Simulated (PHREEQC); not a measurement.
Part of a PHREEQC output (ion-association model, phreeqc.dat) (species under 1e-09 mol/kgw left out):

```
Initial solution 1.

-----------------------------Solution composition------------------------------

	Elements           Molality       Moles

	C(4)              2.000e-04   2.000e-04
	Na                4.000e-04   4.000e-04

----------------------------Description of solution----------------------------

                                       pH  =  10.079      Charge balance
                                       pe  =   4.000
    Specific Conductance (µS/cm,  25°C)  = 59
                        Density (g/cm³)  =   0.99706
                               Volume (L)  =   1.00297
                        Activity of water  =   1.000
                 Ionic strength (mol/kgw)  =   4.746e-04
                       Mass of water (kg)  =   1.000e+00
                 Total alkalinity (eq/kg)  =   4.000e-04
                       Total CO2 (mol/kg)  =   2.000e-04
                       Temperature (°C)  =  25.00
                  Electrical balance (eq)  =  -1.016e-15
 Percent error, 100*(Cat-|An|)/(Cat+|An|)  =  -0.00
                               Iterations  =   8
                                  Total H  = 1.110127e+02
                                  Total O  = 5.550694e+01

----------------------------Distribution of species----------------------------

                                               Log       Log       Log    mole V
   Species          Molality    Activity  Molality  Activity     Gamma  cm³/mol

   OH-             1.243e-04   1.213e-04    -3.905    -3.916    -0.011     -4.12
   H2O             5.551e+01   1.000e+00     1.744    -0.000     0.000     18.07
C(4)          2.000e-04
   HCO3-           1.243e-04   1.212e-04    -3.906    -3.916    -0.011     24.67
   CO3-2           7.518e-05   6.813e-05    -4.124    -4.167    -0.043     -5.31
   NaCO3-          5.068e-07   4.943e-07    -6.295    -6.306    -0.011     -1.04
   NaHCO3          2.657e-08   2.657e-08    -7.576    -7.576     0.000      1.80
   CO2             2.275e-08   2.275e-08    -7.643    -7.643     0.000     34.43
Na            4.000e-04
   Na+             3.995e-04   3.897e-04    -3.399    -3.409    -0.011     -1.49
   NaCO3-          5.068e-07   4.943e-07    -6.295    -6.306    -0.011     -1.04
   NaHCO3          2.657e-08   2.657e-08    -7.576    -7.576     0.000      1.80

------------------------------Saturation indices-------------------------------

  Phase               SI** log IAP   log K(298 K,   1 atm)

  CO2(g)           -6.17     -7.64   -1.47  CO2
  H2(g)           -28.21    -31.31   -3.10  H2
  H2O(g)           -1.50     -0.00    1.50  H2O
  O2(g)           -26.87    -29.77   -2.89  O2

**For a gas, SI = log10(fugacity). Fugacity = pressure * phi / 1 atm.
  For ideal gases, phi = 1.
```

Question: What share of the C does its main species hold, and what mean charge does dissolved C carry?

Answer: HCO3- holds 62 % of the C; over all its species the charge per C is -1.38.

No solid was allowed to form. Species that the database lacks are ignored. Rows of some solids may be left out of the saturation table. The pe isn't typed and stays at its default of 4, so the indices of metals, sulfur and redox gases mean little.
